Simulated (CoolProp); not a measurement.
The fluid at 293.15 K and 10.2 MPa is throttled through a valve to 4.52 MPa with no heat exchange. The same conditions are run with several fluids, on thermodynamics alone (safety and materials aside).

Values from CoolProp's reference Helmholtz-energy equation of state of each fluid (dimethyl carbonate: Zhou 2011; tetradecamethylhexasiloxane (MD4M): Thol 2019; 1-butene: Lemmon 2005; R22: Kamei 1995; dodecamethylpentasiloxane (MD3M): Thol 2019).

| fluid | temperature change (K) | final density (kg/m³) |
|---|---|---|
| dimethyl carbonate | +1.9 | 1070 |
| tetradecamethylhexasiloxane (MD4M) | +2.6 | … |
| 1-butene | +1.9 | 599 |
| R22 | … | … |
| dodecamethylpentasiloxane (MD3M) | +2.6 | 878 |

### Question
Some entries are withheld; supply them.

### Answer

- tetradecamethylhexasiloxane (MD4M), final density (kg/m³): 895
- R22, temperature change (K): +0.8
- R22, final density (kg/m³): 1230
